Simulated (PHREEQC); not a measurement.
PHREEQC input (ion-association model, wateq4f.dat):

```
SOLUTION_SPECIES
  PO4-3 + 3H+ = H3PO4  # constants of phreeqc.dat
    -log_k 21.721
    -delta_h -10.1 kJ
  2 NO3- + 12 H+ + 10 e- = N2 + 6 H2O  # shut off: nitrate stays nitrate
    -log_k -100
    -delta_h 0
    -analytic -100
SOLUTION 1
  temp 25
  units mmol/kgw
  pH 7 charge
  As(5) 0.96
  P 0.74
  Cl 4
  Ca 2
SOLUTION 2
  temp 25
  units mmol/kgw
  pH 7 charge
  P 2.2
  K 2.2
  N(5) 0.039
  S(6) 0.91
  Zn 0.91
END
SELECTED_OUTPUT 1
  -reset false
  -pH true
  -pe true
  -ionic_strength true
  -water true
  -totals As Ca Cl K N P S Zn As(3) As(5)
    N(5) N(3) N(0) N(-3) S(-2) S(6)
  -molalities H+ H3AsO4 Ca+2 Cl- K+ NO3- PO4-3 SO4-2 Zn+2 HPO4-2
    H2PO4- CaSO4 NH3 KHPO4- CaHPO4 KSO4- CaOH+ HSO4- H2S HS-
    S-2 O2 CaPO4- CaH2PO4+ NH4+ NH4SO4- OH- CaHSO4+ ZnCl+ ZnCl2
    ZnCl3- ZnCl4-2 ZnOH+ Zn(OH)2 Zn(OH)3- Zn(OH)4-2 ZnOHCl Zn(HS)2 Zn(HS)3- ZnSO4
    Zn(SO4)2-2 NO2- H2AsO3- HAsO3-2 AsO3-3 H4AsO3+ H2AsO4- HAsO4-2 AsO4-3 H3AsO3
    As3S4(HS)2- AsS(OH)(HS)- H3PO4
  -equilibrium_phases Gypsum Portlandite Hydroxyapatite Zn(OH)2-a Zn4(OH)6SO4 Zn5(OH)8Cl2 Zn3(PO4)2:4w Ca3(AsO4)2:4w Zn3(AsO4)2:2.5w Goslarite
PRINT
  -reset false
MIX 1
  1 1
  2 0
EQUILIBRIUM_PHASES 1
  Gypsum 0 0
  Portlandite 0 0
  Hydroxyapatite 0 0
  Zn(OH)2-a 0 0
  Zn4(OH)6SO4 0 0
  Zn5(OH)8Cl2 0 0
  Zn3(PO4)2:4w 0 0
  Ca3(AsO4)2:4w 0 0
  Zn3(AsO4)2:2.5w 0 0
  Goslarite 0 0
  O2(g) -0.68 10
END
# ... the last block is repeated for the other 10 points of share of solution B
```

Selected output (columns that matter, 11 of 11 rows; share of solution B added in front):

```
share of solution B	pH	mu	As	Ca	Cl	K	N	P	S	Zn	m_H+	m_H3AsO4	m_Ca+2	m_Cl-
0	2.8859	0.0073658	0.00096	0.002	0.004	0	0	0.00074	0	0	0.0014094	0.00018373	0.0019782	0.004
0.1	2.9342	0.0071351	0.000864	0.0018	0.0036	0.00022	3.9e-06	0.000886	9.1e-05	9.1e-05	0.0012597	0.00015115	0.0017636	0.0035994
0.2	2.9878	0.0069137	0.000768	0.0016	0.0032	0.00044	7.8e-06	0.001032	0.000182	0.000182	0.0011125	0.00012136	0.0015523	0.0031989
0.3	3.0478	0.0067017	0.000672	0.0014	0.0028	0.00066	1.17e-05	0.001178	0.000273	0.000273	0.00096785	9.4505e-05	0.0013445	0.0027986
0.4	3.1163	0.0064995	0.000576	0.0012	0.0024	0.00088	1.56e-05	0.001324	0.000364	0.000364	0.00082581	7.0707e-05	0.0011404	0.0023984
0.5	3.1962	0.0063075	0.00048	0.001	0.002	0.0011	1.95e-05	0.00147	0.000455	0.000455	0.00068641	5.0106e-05	0.00094008	0.0019983
0.6	3.2923	0.0061259	0.000384	0.0008	0.0016	0.00132	2.34e-05	0.001616	0.000546	0.000546	0.00054968	3.2842e-05	0.0007437	0.0015984
0.7	3.4133	0.0059551	0.000288	0.0006	0.0012	0.00154	2.73e-05	0.001762	0.000637	0.000637	0.00041566	1.9056e-05	0.00055138	0.0011986
0.8	3.5777	0.0057953	0.000192	0.0004	0.0008	0.00176	3.12e-05	0.001908	0.000728	0.000728	0.00028441	8.8928e-06	0.00036325	0.00079894
0.9	3.8379	0.0056472	9.6e-05	0.0002	0.0004	0.00198	3.51e-05	0.002054	0.000819	0.000819	0.00015611	2.4963e-06	0.00017941	0.00039941
1	4.5077	0.0055172	0	0	0	0.0022	3.9e-05	0.0022	0.00091	0.00091	3.3371e-05	0	0	0
```

Complexes and solids missing from the database can't appear. H3PO4, which wateq4f.dat lacks, is added to it with the constant of phreeqc.dat. The database has no phosphate complexes of Zn. The database has no arsenate complexes of Zn, Ca.
